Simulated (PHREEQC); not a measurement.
Predominance of As at 25 °C: total As 4e-05 mol/kgw, Br 0.00015, in an inert sodium salt; pH is set by adding NaOH or an inert acid, and the ionic strength runs from 0.011 to 0.15 mol/kgw over the map. No CO2 enters from the air. The second axis is pe, inside the stability field of water, with full redox equilibrium. Only these solids could form: Arsenolite, As_native.  Each point names the form that holds most of the As.

Equilibrium calculation in PHREEQC: ion-association model, wateq4f.dat.

Task: At pe = -8.5, how does the predominant form change with pH (grid from 9 to 13, step 1)?

Result: As_native (solid) at pH 9 to 10; H2AsO3- at pH 11; AsO4-3 at pH 12 to 13.

Task: At pe = 17, how does the predominant form change with pH (grid from 1 to 3, step 1)?

Result: H3AsO4 (aq) at pH 1 to 2; H2AsO4- at pH 3.

Phases and species missing from the database can't appear, and slow reactions may keep a real system off this map.  Bromine and chlorine redox is not in the database.
